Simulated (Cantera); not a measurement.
A Cantera script and its output.

```python
import numpy as np
import cantera as ct

gas = ct.Solution("gri30.yaml")
gas.TPX = 300, 110000, {'C2H6': 1, 'O2': 3.5, 'N2': 13.2}
flame = ct.FreeFlame(gas, width=0.037)
flame.set_refine_criteria(ratio=3, slope=0.08, curve=0.16)
flame.transport_model = "mixture-averaged"
flame.solve(loglevel=0, auto=True)
z, T = flame.grid, flame.T
thick = (T[-1] - T[0]) / np.gradient(T, z).max()
show = ['C2H6', 'O2', 'C2H2', 'CH2', 'N2O', 'NO2']
print(f"laminar burning velocity  {flame.velocity[0] * 100:.3f} cm/s")
print(f"burnt temperature         {T[-1]:.1f} K")
print(f"thermal thickness         {thick * 1e3:.4f} mm")
print(f"grid points               {len(z)}")
z0 = z[flame.heat_release_rate.argmax()]
print(f"{'z/mm':>9s}{'T/K':>9s}{'u/(m/s)':>9s}" + "".join(f"{s:>11s}" for s in show))
rows = []
for k in (-3, -2, -1.5, -1, -0.5, -0.25, 0, 0.25, 0.5, 1, 2, 4, 8):
    zz = z0 + k * thick
    rows.append([k * thick, np.interp(zz, z, T), np.interp(zz, z, flame.velocity),
                 *(np.interp(zz, z, flame.X[gas.species_index(s)]) for s in show)])
    print(f"{rows[-1][0] * 1e3:9.3f}{rows[-1][1]:9.1f}{rows[-1][2]:9.3f}" + "".join(f"{x:11.3e}" for x in rows[-1][3:]))
```

Result:

```
laminar burning velocity  41.601 cm/s
burnt temperature         2265.2 K
thermal thickness         0.3519 mm
grid points               148
     z/mm      T/K  u/(m/s)       C2H6         O2       C2H2        CH2        N2O        NO2
   -1.056    300.1    0.416  5.647e-02  1.976e-01  3.461e-09  2.795e-22  1.100e-13  5.917e-11
   -0.704    301.1    0.418  5.640e-02  1.973e-01  9.192e-08  1.110e-19  3.256e-12  1.472e-09
   -0.528    305.7    0.425  5.627e-02  1.967e-01  6.340e-07  3.645e-18  2.396e-11  9.712e-09
   -0.352    356.4    0.499  5.534e-02  1.921e-01  1.090e-05  2.918e-15  4.780e-10  1.394e-07
   -0.176    794.9    1.141  4.121e-02  1.541e-01  1.917e-04  1.832e-08  9.983e-09  7.725e-07
   -0.088   1252.3    1.835  1.935e-02  1.102e-01  4.992e-04  2.861e-06  2.717e-08  2.337e-07
    0.000   1675.7    2.495  1.374e-03  6.161e-02  7.999e-04  4.947e-05  5.816e-08  1.500e-08
    0.088   1839.4    2.737  2.990e-06  3.474e-02  1.252e-04  1.244e-05  9.840e-08  3.210e-09
    0.176   1889.9    2.798  1.426e-09  2.558e-02  3.515e-06  5.120e-07  1.205e-07  3.357e-09
    0.352   1950.2    2.868  7.987e-15  2.028e-02  2.842e-09  8.770e-10  1.254e-07  3.776e-09
    0.704   2022.7    2.960  1.254e-20  1.699e-02  5.416e-14  5.108e-14  1.263e-07  4.637e-09
    1.408   2099.8    3.059  7.132e-28  1.395e-02  3.236e-20  1.868e-16  1.312e-07  6.463e-09
    2.815   2168.6    3.145 -1.048e-29  1.096e-02  4.487e-21  7.871e-17  1.349e-07  9.902e-09
```

Cantera simulation using GRI-Mech 3.0 (53 species, 325 reactions); the numbers are that mechanism's predictions, not measurements. Burning velocities carry a grid error of a few per cent, more on coarse grids.
